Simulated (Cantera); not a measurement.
Source: NASA polynomial tables (part measured, part estimated), evaluated in Cantera. Values are per mole of reaction as written; species without (g) are pure solids or liquids, kept so even where they would boil at 1 bar. FeS: taken at fixed stoichiometry.

Q: Between 300 and 823 K, where is each reaction favourable under standard conditions?
- Fe + FeS2 ⇌ 2 FeS

A: 
- Fe + FeS2 ⇌ 2 FeS: ΔG° is -44 kJ at 300 K and -80 kJ at 823 K; it stays negative (K > 1). ΔH° is -13 kJ and ΔS° 82 J/K at 823 K.
